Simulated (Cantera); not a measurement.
A closed system holds: 1 mol CHF₃, 0.19 mol F₂.

Points: T (K) = 775, 975, 1175, 1375, 1575, 1775, 1975, 2175, 2375, 2575; P (Pa) = 1, 3.6, 13, 46, 170, 600, 2200, 7700, 28000, 100000.

Cantera's Mixture.equilibrate('TP', solver="vcs", rtol=1e-11, max_steps=5000) on the NASA tables stopped like this:

```
ERROR: FAILURE its = 5001!

*******************************************************************************
CanteraError thrown by MultiPhase::equilibrate:
VCS solver failed. Return code: -1
*******************************************************************************
```

### Question
What got this run through?

### Answer
Several could match; the one computed here: The failure is numerical, not chemical. The same input converged with solver="gibbs", rtol=1e-10, max_steps=50000, and the result passed a check of the equilibrium conditions:
```
    775          1  C(gr)
    975          1  C(gr)
   1175          1  C(gr)
   1375          1  C(gr)
   1575          1  C(gr)
   1775          1  C(gr)
   1975          1  C(gr)
   2175          1  C(gr)
   2375          1  C(gr)
   2575          1  gas only
    775        3.6  C(gr)
    975        3.6  C(gr)
   1175        3.6  C(gr)
   1375        3.6  C(gr)
   1575        3.6  C(gr)
   1775        3.6  C(gr)
   1975        3.6  C(gr)
   2175        3.6  C(gr)
   2375        3.6  C(gr)
   2575        3.6  C(gr)
    775         13  C(gr)
    975         13  C(gr)
   1175         13  C(gr)
   1375         13  C(gr)
   1575         13  C(gr)
   1775         13  C(gr)
   1975         13  C(gr)
   2175         13  C(gr)
   2375         13  C(gr)
   2575         13  C(gr)
    775         46  C(gr)
    975         46  C(gr)
   1175         46  C(gr)
   1375         46  C(gr)
   1575         46  C(gr)
   1775         46  C(gr)
   1975         46  C(gr)
   2175         46  C(gr)
   2375         46  C(gr)
   2575         46  C(gr)
    775        170  C(gr)
    975        170  C(gr)
   1175        170  C(gr)
   1375        170  C(gr)
   1575        170  C(gr)
   1775        170  C(gr)
   1975        170  C(gr)
   2175        170  C(gr)
   2375        170  C(gr)
   2575        170  C(gr)
    775        600  C(gr)
    975        600  C(gr)
   1175        600  C(gr)
   1375        600  C(gr)
   1575        600  C(gr)
   1775        600  C(gr)
   1975        600  C(gr)
   2175        600  C(gr)
   2375        600  C(gr)
   2575        600  C(gr)
    775       2200  C(gr)
    975       2200  C(gr)
   1175       2200  C(gr)
   1375       2200  C(gr)
   1575       2200  C(gr)
   1775       2200  C(gr)
   1975       2200  C(gr)
   2175       2200  C(gr)
   2375       2200  C(gr)
   2575       2200  C(gr)
    775       7700  C(gr)
    975       7700  C(gr)
   1175       7700  C(gr)
   1375       7700  C(gr)
   1575       7700  C(gr)
   1775       7700  C(gr)
   1975       7700  C(gr)
   2175       7700  C(gr)
   2375       7700  C(gr)
   2575       7700  C(gr)
    775    2.8e+04  C(gr)
    975    2.8e+04  C(gr)
   1175    2.8e+04  C(gr)
   1375    2.8e+04  C(gr)
   1575    2.8e+04  C(gr)
   1775    2.8e+04  C(gr)
   1975    2.8e+04  C(gr)
   2175    2.8e+04  C(gr)
   2375    2.8e+04  C(gr)
   2575    2.8e+04  C(gr)
    775      1e+05  C(gr)
    975      1e+05  C(gr)
   1175      1e+05  C(gr)
   1375      1e+05  C(gr)
   1575      1e+05  C(gr)
   1775      1e+05  C(gr)
   1975      1e+05  C(gr)
   2175      1e+05  C(gr)
   2375      1e+05  C(gr)
   2575      1e+05  C(gr)
```

The gas is ideal and each condensed phase is pure.
